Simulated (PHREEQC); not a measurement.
PHREEQC input (ion-association model, phreeqc.dat):

```
SOLUTION 1
  temp 13
  pressure 500
  units mmol/kgw
  pH 7 charge
  Li 3.6
  Si 0.26
  K 0.52
  C(4) 6.2
  Na 12.4
END
```

Output (species under 1e-10 mol/kgw left out):

```
Initial solution 1.

-----------------------------Solution composition------------------------------

	Elements           Molality       Moles

	C(4)              6.200e-03   6.200e-03
	K                 5.200e-04   5.200e-04
	Li                3.600e-03   3.600e-03
	Na                1.240e-02   1.240e-02
	Si                2.600e-04   2.600e-04

----------------------------Description of solution----------------------------

                                       pH  =  11.778      Charge balance
                                       pe  =   4.000
    Specific Conductance (µS/cm,  13°C)  = 1598
                        Density (g/cm³)  =   1.02288
                               Volume (L)  =   0.97841
                        Activity of water  =   1.000
                 Ionic strength (mol/kgw)  =   2.191e-02
                       Mass of water (kg)  =   1.000e+00
                 Total alkalinity (eq/kg)  =   1.652e-02
                       Total CO2 (mol/kg)  =   6.200e-03
                       Temperature (°C)  =  13.00
                           Pressure (atm)  = 500.00
                  Electrical balance (eq)  =  -1.128e-17
 Percent error, 100*(Cat-|An|)/(Cat+|An|)  =  -0.00
                               Iterations  =   9
                                  Total H  = 1.110173e+02
                                  Total O  = 5.552981e+01

----------------------------Distribution of species----------------------------

                                               Log       Log       Log    mole V
   Species          Molality    Activity  Molality  Activity     Gamma  cm³/mol

   OH-             3.956e-03   3.430e-03    -2.403    -2.465    -0.062     -1.34
   H2O             5.551e+01   9.995e-01     1.744    -0.000     0.000     17.63
C(4)          6.200e-03
   CO3-2           5.735e-03   3.380e-03    -2.241    -2.471    -0.230     -2.14
   NaCO3-          3.601e-04   3.138e-04    -3.444    -3.503    -0.060      2.67
   HCO3-           1.042e-04   9.133e-05    -3.982    -4.039    -0.057     24.07
   NaHCO3          9.134e-07   9.180e-07    -6.039    -6.037     0.002      1.80
   CO2             2.315e-10   2.327e-10    -9.635    -9.633     0.002     33.74
K             5.200e-04
   K+              5.200e-04   4.513e-04    -3.284    -3.346    -0.062     10.25
Li            3.600e-03
   Li+             3.600e-03   3.164e-03    -2.444    -2.500    -0.056      0.42
Na            1.240e-02
   Na+             1.204e-02   1.052e-02    -1.919    -1.978    -0.059     -0.65
   NaCO3-          3.601e-04   3.138e-04    -3.444    -3.503    -0.060      2.67
   NaHCO3          9.134e-07   9.180e-07    -6.039    -6.037     0.002      1.80
Si            2.600e-04
   H3SiO4-         2.459e-04   2.139e-04    -3.609    -3.670    -0.061     28.99
   H2SiO4-2        1.183e-05   6.975e-06    -4.927    -5.156    -0.230     (0)
   H4SiO4          2.219e-06   2.231e-06    -5.654    -5.652     0.002     54.09

------------------------------Saturation indices-------------------------------

  Phase               SI** log IAP   log K(286 K, 500 atm)

  Chalcedony       -1.99     -5.65   -3.66  SiO2
  CO2(g)           -8.01     -9.63   -1.62  CO2
  H2(g)           -31.59    -34.91   -3.33  H2
  H2O(g)           -1.66     -0.00    1.66  H2O
  O2(g)           -23.99    -27.05   -3.06  O2
  Quartz           -1.52     -5.65   -4.13  SiO2
  SiO2(a)          -2.66     -5.65   -2.99  SiO2

**For a gas, SI = log10(fugacity). Fugacity = pressure * phi / 1 atm.
  For ideal gases, phi = 1.
```

Precipitation was switched off in this run. Under pressure, the constants of complexes without a molar volume in the database are unreliable. Away from 25 °C the constants follow the database's enthalpies or fits; those with neither stay at their 25 °C values. Rows of some solids may be left out of the saturation table. The pe isn't typed and stays at its default of 4, so the indices of metals, sulfur and redox gases mean little. Solids whose constants lack an enthalpy keep their 25 °C log K in the table. Solids without a molar volume get a wrong pressure term in the table.
